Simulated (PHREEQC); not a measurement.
A made-up water analysis in mg/kgw, 65 °C, pH 7.08, pe -0.9: Na 4640; K 1750; Ca 3040; Mg 238; Cl 13000; S(6) as SO4 2090; Alkalinity as HCO3 3.3; Br 143; N(-3) as NH4 1.56; Si as SiO2 63.2; Sr 672; B 1.08; Fe(2) 102.

Valence states are taken as typed.

Computed with PHREEQC (ion-association model, wateq4f.dat).

### Question
The ionic strength comes out as 0.497 mol/kgw. What activity coefficients do HCO3-, Mg+2, NaSO4-, OH-, SO4-2 get?

### Answer
HCO3- 0.67, Mg+2 0.26, NaSO4- 0.67, OH- 0.61, SO4-2 0.18.

Precipitation was switched off in this run. Examples of supersaturated solids here: Celestite, Gypsum. Others may be too. Complexes and solids missing from the database can't appear. At this temperature some constants are extrapolated from 25 °C, and those without enthalpy data are left unchanged.
